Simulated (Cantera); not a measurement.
**Reactions in the system C-Cl-Fe-H**

Source: NASA polynomial tables (part measured, part estimated), evaluated in Cantera. Values are per mole of reaction as written; species without (g) are pure solids or liquids, kept so even where they would boil at 1 bar.

CH3Cl(g) + 2 FeCl2 = 2 Fe + CHCl3(g) + 2 HCl(g)

```csv
T (K),ΔH° (kJ),ΔS° (J/K),ΔG° (kJ),log10 K,condensed phases
300,478.1,253.8,401.9,-69.98,"FeCl2(s), Fe(α)"
575,472.7,241.1,334.1,-30.35,"FeCl2(s), Fe(α)"
675,470.8,238.1,310.1,-24.00,"FeCl2(s), Fe(α)"
775,469.0,235.6,286.5,-19.31,"FeCl2(s), Fe(α)"
875,467.6,233.9,263.0,-15.70,"FeCl2(s), Fe(α)"
975,380.5,142.1,241.9,-12.96,"FeCl2(l), Fe(α)"
1075,380.8,142.4,227.7,-11.07,"FeCl2(l), Fe(α)"
1175,376.7,138.8,213.7,-9.50,"FeCl2(l), Fe(α)"
1275,372.9,135.8,199.9,-8.19,"FeCl2(l), Fe(γ)"
1375,367.4,131.5,186.5,-7.08,"FeCl2(l), Fe(γ)"
1475,362.0,127.7,173.5,-6.15,"FeCl2(l), Fe(γ)"
```
